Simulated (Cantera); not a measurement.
A perfectly stirred reactor is fed with 3.81 % C₂H₄, 2.62 % O₂, 93.6 % N₂, at 5.30 bar; it is held at 1425 K, and followed from long to short residence time.

Cantera simulation using GRI-Mech 3.0 (53 species, 325 reactions); the numbers are that mechanism's predictions, not measurements. GRI-Mech 3.0 was tuned for natural gas; its chemistry of ethylene as a main component is partial and can be far from experiment. GRI-Mech 3.0 stops at C3 and has no aromatics, soot or wall deposition, so with more carbon than oxygen in the feed, carbon stays in small species such as C2H2 where larger ones or solid carbon would form. The temperature is held fixed by assumption; the heat of reaction is taken as removed at once.

**Question.** Predict: x(C₂H₄) at τ = 12.0 s; x(O₂) at τ = 12.0 s; x(HO₂) at τ = 12.0 s; x(C₂H₂) at τ = 12.0 s; x(H₂) at τ = 12.0 s; x(C₂H₄) at τ = 0.130 s; x(O₂) at τ = 0.130 s; x(HO₂) at τ = 0.130 s; x(C₂H₂) at τ = 0.130 s; x(H₂) at τ = 0.130 s.

**Answer.** 
| Quantity | Result |
|---|---|
| x(C₂H₄) at τ = 12.0 s | 0.00148 |
| x(O₂) at τ = 12.0 s | 4.40e-5 |
| x(HO₂) at τ = 12.0 s | 4.37e-9 |
| x(C₂H₂) at τ = 12.0 s | 0.0137 |
| x(H₂) at τ = 12.0 s | 0.0313 |
| x(C₂H₄) at τ = 0.130 s | 0.00261 |
| x(O₂) at τ = 0.130 s | 0.000608 |
| x(HO₂) at τ = 0.130 s | 2.39e-7 |
| x(C₂H₂) at τ = 0.130 s | 0.0141 |
| x(H₂) at τ = 0.130 s | 0.0290 |
